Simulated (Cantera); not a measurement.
A closed system holds: 1 mol Ti(NMe2)4, 210 mol H2, held at 1123 K.

Cantera equilibrium calculation (NASA polynomials, part measured and part estimated; ideal gas, pure solids and liquids). Candidate condensed phases: C, C6H6, C7H8, C8H18, Ti, TiC, TiN; 93 gas species. The feed counts by its element totals alone. TiN: taken at fixed stoichiometry. Equilibrium is a limit: real reactors are often held back by kinetics, nucleation or transport.

**Question.** At 72.0 mbar, list the 3 most abundant gas species with their mole fractions, and the condensed phases.

**Answer.** H2 0.991, N2 0.00672, CH4 0.00208. Condensed: C(graphite) + TiN(s).
